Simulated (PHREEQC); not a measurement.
Part of a PHREEQC output (ion-association model, phreeqc.dat) (species under 1e-09 mol/kgw left out):

```
Initial solution 1.

-----------------------------Solution composition------------------------------

	Elements           Molality       Moles

	F                 1.100e-01   1.100e-01
	K                 8.900e-02   8.900e-02

----------------------------Description of solution----------------------------

                                       pH  =   3.782      Charge balance
                                       pe  =   4.000
    Specific Conductance (µS/cm,  25°C)  = 9438
                        Density (g/cm³)  =   1.00158
                               Volume (L)  =   1.00401
                        Activity of water  =   0.997
                 Ionic strength (mol/kgw)  =   8.920e-02
                       Mass of water (kg)  =   1.000e+00
                 Total alkalinity (eq/kg)  =  -2.100e-02
                       Temperature (°C)  =  25.00
                  Electrical balance (eq)  =  -2.714e-12
 Percent error, 100*(Cat-|An|)/(Cat+|An|)  =  -0.00
                               Iterations  =   8
                                  Total H  = 1.110334e+02
                                  Total O  = 5.550622e+01

----------------------------Distribution of species----------------------------

                                               Log       Log       Log    mole V
   Species          Molality    Activity  Molality  Activity     Gamma  cm³/mol

   H+              1.991e-04   1.652e-04    -3.701    -3.782    -0.081      0.00
   H2O             5.551e+01   9.967e-01     1.744    -0.001     0.000     18.07
F             1.100e-01
   F-              8.413e-02   6.480e-02    -1.075    -1.188    -0.113     -1.06
   HF              1.573e-02   1.606e-02    -1.803    -1.794     0.009     12.50
   HF2-            5.069e-03   3.993e-03    -2.295    -2.399    -0.104     22.31
K             8.900e-02
   K+              8.900e-02   6.876e-02    -1.051    -1.163    -0.112      9.23

------------------------------Saturation indices-------------------------------

  Phase               SI** log IAP   log K(298 K,   1 atm)

  H2(g)           -15.61    -18.71   -3.10  H2
  H2O(g)           -1.50     -0.00    1.50  H2O
  O2(g)           -52.06    -54.96   -2.89  O2

**For a gas, SI = log10(fugacity). Fugacity = pressure * phi / 1 atm.
  For ideal gases, phi = 1.
```

### Question
What share of the F does its main species hold, and what mean charge does dissolved F carry?

### Answer
F- holds 76 % of the F; over all its species the charge per F is -0.81.

This is a speciation only: nothing precipitates in the calculation. Species that the database lacks are ignored. Rows of some solids may be left out of the saturation table. The pe isn't typed and stays at its default of 4, so the indices of metals, sulfur and redox gases mean little. The printed conductance leaves out ions that have no diffusion coefficient in the database.
